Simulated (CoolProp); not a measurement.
Vapour-liquid equilibrium of R134a (1) + CF3OCH3 (HFE-143m) (2) at 2.1 bar; x and y are mole fractions of (1).

Computed with CoolProp (multi-fluid Helmholtz-energy mixture model, Tillner-Roth 1994 and Akasaka 2012; pair parameters Bell 2016).

| x | bubble temperature (°C) | y at the bubble point | dew temperature at overall composition x (°C) | liquid density (mol/L) |
|---|---|---|---|---|
| 0.05 | -5.8 | 0.059 | -5.8 | 11.91 |
| 0.15 | -6.3 | 0.172 | -6.2 | 12.01 |
| 0.25 | -6.8 | 0.279 | -6.7 | 12.12 |
| 0.35 | -7.2 | 0.381 | -7.1 | 12.23 |
| 0.45 | -7.6 | 0.480 | -7.5 | 12.34 |
| 0.55 | -7.9 | 0.576 | -7.8 | 12.45 |
| 0.65 | -8.1 | 0.671 | -8.1 | 12.56 |
| 0.75 | -8.4 | 0.765 | -8.3 | 12.68 |
| 0.85 | -8.6 | 0.859 | -8.6 | 12.79 |
| 0.95 | -8.8 | 0.953 | -8.8 | 12.91 |

No azeotrope shows between x = 0.05 and 0.95.

Pair parameters are fitted to limited data, so mixtures are less certain than the pure fluids.
